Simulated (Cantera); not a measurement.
What does this Cantera script print?

```python
import numpy as np
import cantera as ct

gas_names = """
    O2 N2
""".split()
cond_names = """
    B(b) BN(s) B2O3(L)
""".split()


# ... load() reads the species with a 1 bar reference pressure and builds the phases ...
species = {s.name: s for s in load("nasa_gas.yaml", gas_names) + load("nasa_condensed.yaml", cond_names)}
T = 1875
g = {n: (s.thermo.h(T) - T * s.thermo.s(T)) / (ct.gas_constant * T * np.log(10)) for n, s in species.items()}
valid = cond_names  # the entries whose range holds T


def stable(la, lb):
    # potentials (over RT ln 10) of the two non-metals from log10 p(O2) and log10 p(N2) in bar
    mu = {}
    mu["O"] = (g["O2"] + la) / 2
    mu["N"] = (g["N2"] + lb) / 2
    cost = {}
    for n in valid:
        c = species[n].composition
        cost[n] = (g[n] - sum(c.get(e, 0) * m for e, m in mu.items())) / c["B"]
    return min(cost, key=cost.get)


results = []
for lb in [0, -0.9, -1.9, -2.8, -3.7, -4.6, -5.6, -6.5, -7.4, -8.4, -9.3, -10.2, -11.1, -12.1, -13]:
    row = [stable(la, lb) for la in [-19, -18, -17, -16, -15, -14, -13, -12, -11, -10, -9, -8, -7, -6, -5, -4, -3, -2, -1, 0, 1]]
    results.append(row)
    print(f"{lb:6.1f}  " + " ".join(f"{valid.index(n):x}" for n in row))
print("key: " + ", ".join(f"{i:x} {n}" for i, n in enumerate(valid)))
```

Output:

```
   0.0  1 1 1 1 1 1 1 2 2 2 2 2 2 2 2 2 2 2 2 2 2
  -0.9  1 1 1 1 1 1 1 2 2 2 2 2 2 2 2 2 2 2 2 2 2
  -1.9  1 1 1 1 1 1 2 2 2 2 2 2 2 2 2 2 2 2 2 2 2
  -2.8  1 1 1 1 1 2 2 2 2 2 2 2 2 2 2 2 2 2 2 2 2
  -3.7  1 1 1 1 1 2 2 2 2 2 2 2 2 2 2 2 2 2 2 2 2
  -4.6  1 1 1 1 2 2 2 2 2 2 2 2 2 2 2 2 2 2 2 2 2
  -5.6  0 0 0 0 2 2 2 2 2 2 2 2 2 2 2 2 2 2 2 2 2
  -6.5  0 0 0 0 2 2 2 2 2 2 2 2 2 2 2 2 2 2 2 2 2
  -7.4  0 0 0 0 2 2 2 2 2 2 2 2 2 2 2 2 2 2 2 2 2
  -8.4  0 0 0 0 2 2 2 2 2 2 2 2 2 2 2 2 2 2 2 2 2
  -9.3  0 0 0 0 2 2 2 2 2 2 2 2 2 2 2 2 2 2 2 2 2
 -10.2  0 0 0 0 2 2 2 2 2 2 2 2 2 2 2 2 2 2 2 2 2
 -11.1  0 0 0 0 2 2 2 2 2 2 2 2 2 2 2 2 2 2 2 2 2
 -12.1  0 0 0 0 2 2 2 2 2 2 2 2 2 2 2 2 2 2 2 2 2
 -13.0  0 0 0 0 2 2 2 2 2 2 2 2 2 2 2 2 2 2 2 2 2
key: 0 B(b), 1 BN(s), 2 B2O3(L)
```

Cantera with NASA thermochemical tables; ideal gases at 1 bar, condensed phases pure.
